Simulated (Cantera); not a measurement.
Input: 1 mol SiC, 0.051 mol CO2, 1.2 mol N2, equilibrated at 1.00 bar.

Method: chemical equilibrium by Gibbs-energy minimisation in Cantera with the NASA 1993 tables (ideal gas, pure condensed phases). Candidate condensed phases: C, Si, SiC, SiO2, Si2N2O, Si3N4; 34 gas species. Mutual solubility and eutectic melting of coexisting phases are not modelled. Equilibrium is a limit: real reactors are often held back by kinetics, nucleation or transport.

Q: Which condensed phases are stable at each of these points (T (°C)): 1327, 1377, 1427, 1477, 1527, 1577, 1627, 1677, 1727?

A: 
| T (°C) | condensed phases | Si condensed (%) |
|---|---|---|
| 1327 | C(graphite) + Si2N2O(s) + Si3N4(s) | 100.0 |
| 1377 | C(graphite) + Si2N2O(s) + Si3N4(s) | 100.0 |
| 1427 | C(graphite) + Si2N2O(s) + Si3N4(s) | 100.0 |
| 1477 | C(graphite) + SiC(s) + Si2N2O(s) | 100.0 |
| 1527 | C(graphite) + SiC(s) + Si2N2O(s) | 100.0 |
| 1577 | SiC(s) + Si2N2O(s) | 99.9 |
| 1627 | SiC(s) + Si2N2O(s) | 99.9 |
| 1677 | SiC(s) + Si2N2O(s) | 99.7 |
| 1727 | SiC(s) + Si2N2O(s) | 99.3 |

From 1327 °C to 1427 °C the condensed part is C(graphite) + Si2N2O(s) + Si3N4(s). From 1477 °C to 1527 °C the condensed part is C(graphite) + SiC(s) + Si2N2O(s). From 1577 °C to 1727 °C the condensed part is SiC(s) + Si2N2O(s).
